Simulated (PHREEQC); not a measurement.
PHREEQC input (ion-association model, phreeqc.dat):

```
SOLUTION 1
  temp 20
  units mmol/kgw
  pH 7 charge
  F 35.2
  N(-3) 7.1
  S(6) 27
  K 17
END
```

Output:

```
Initial solution 1.

-----------------------------Solution composition------------------------------

	Elements           Molality       Moles

	F                 3.520e-02   3.520e-02
	K                 1.700e-02   1.700e-02
	N(-3)             7.100e-03   7.100e-03
	S(6)              2.700e-02   2.700e-02

----------------------------Description of solution----------------------------

                                       pH  =   1.765      Charge balance
                                       pe  =   4.000
    Specific Conductance (µS/cm,  20°C)  = 8783
                        Density (g/cm³)  =   1.00093
                               Volume (L)  =   1.00319
                        Activity of water  =   0.998
                 Ionic strength (mol/kgw)  =   5.732e-02
                       Mass of water (kg)  =   1.000e+00
                 Total alkalinity (eq/kg)  =  -6.510e-02
                       Temperature (°C)  =  20.00
                  Electrical balance (eq)  =   1.537e-15
 Percent error, 100*(Cat-|An|)/(Cat+|An|)  =   0.00
                               Iterations  =   8
                                  Total H  = 1.111059e+02
                                  Total O  = 5.561422e+01

----------------------------Distribution of species----------------------------

                                               Log       Log       Log    mole V
   Species          Molality    Activity  Molality  Activity     Gamma  cm³/mol

   H+              2.023e-02   1.718e-02    -1.694    -1.765    -0.071      0.00
   OH-             4.951e-13   3.978e-13   -12.305   -12.400    -0.095     -4.08
   H2O             5.551e+01   9.982e-01     1.744    -0.001     0.000     18.05
F             3.520e-02
   HF              3.300e-02   3.344e-02    -1.481    -1.476     0.006     12.26
   F-              1.766e-03   1.419e-03    -2.753    -2.848    -0.095     -1.20
   HF2-            2.144e-04   1.746e-04    -3.669    -3.758    -0.089     22.00
H(0)          4.336e-15
   H2              2.168e-15   2.197e-15   -14.664   -14.658     0.006     28.61
K             1.700e-02
   K+              1.635e-02   1.316e-02    -1.787    -1.881    -0.094      9.00
   KSO4-           6.514e-04   5.355e-04    -3.186    -3.271    -0.085     34.15
N(-3)         7.100e-03
   NH4+            6.579e-03   5.211e-03    -2.182    -2.283    -0.101     17.95
   NH4SO4-         5.214e-04   4.248e-04    -3.283    -3.372    -0.089     36.36
   NH3             1.191e-10   1.207e-10    -9.924    -9.918     0.006     24.19
O(0)          0.000e+00
   O2              0.000e+00   0.000e+00   -64.712   -64.706     0.006     29.98
S(6)          2.700e-02
   SO4-2           1.417e-02   6.328e-03    -1.849    -2.199    -0.350     14.55
   HSO4-           1.166e-02   9.496e-03    -1.933    -2.022    -0.089     40.09
   KSO4-           6.514e-04   5.355e-04    -3.186    -3.271    -0.085     34.15
   NH4SO4-         5.214e-04   4.248e-04    -3.283    -3.372    -0.089     36.36

------------------------------Saturation indices-------------------------------

  Phase               SI** log IAP   log K(293 K,   1 atm)

  H2(g)           -11.57    -14.66   -3.09  H2
  H2O(g)           -1.63     -0.00    1.63  H2O
  NH3(g)          -11.82     -9.92    1.90  NH3
  O2(g)           -61.85    -64.71   -2.85  O2

**For a gas, SI = log10(fugacity). Fugacity = pressure * phi / 1 atm.
  For ideal gases, phi = 1.
```

Precipitation was switched off in this run. Rows of some solids may be left out of the saturation table. The pe isn't typed and stays at its default of 4, so the indices of metals, sulfur and redox gases mean little.
